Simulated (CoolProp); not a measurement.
The fluid at 298.15 K and 0.559 MPa flows at 17 m/s in a round tube of 20 mm bore and 0.25 µm roughness, fully developed (64/Re and Nu = 3.66 if laminar; Colebrook and Gnielinski if turbulent). The same conditions are run with several fluids, on thermodynamics alone (safety and materials aside).

Model: reference Helmholtz-energy equation of state of each fluid (c-C4F8 (RC318): Platzer 1990; n-dodecane: Lemmon 2004; n-decane: Lemmon 2006; ethanol: Schroeder 2014; isobutane: Bücker 2006), in CoolProp. The equations of Platzer and Polt are older, rougher fits.

Q: Rank c-C4F8 (RC318), n-dodecane, n-decane, ethanol, isobutane by Reynolds number, highest first.

A: c-C4F8 (RC318) (1400000), isobutane (1240000), n-decane (290000), ethanol (246000), n-dodecane (186000)

| fluid | Darcy friction factor | pressure drop (Pa/m) | heat-transfer coefficient (W/(m² K)) | mass flow (kg/h) |
|---|---|---|---|---|
| c-C4F8 (RC318) | 0.0113 | 123000 | 18800 | 28800 |
| n-dodecane | 0.0160 | 86100 | 11300 | 14300 |
| n-decane | 0.0147 | 77100 | 13500 | 14000 |
| ethanol | 0.0151 | 85900 | 15400 | 15100 |
| isobutane | 0.0116 | 46000 | 18700 | 10600 |

Transport values come from each fluid's own correlations; those of c-C4F8 (RC318) are estimates that may be off by 10 % or more.
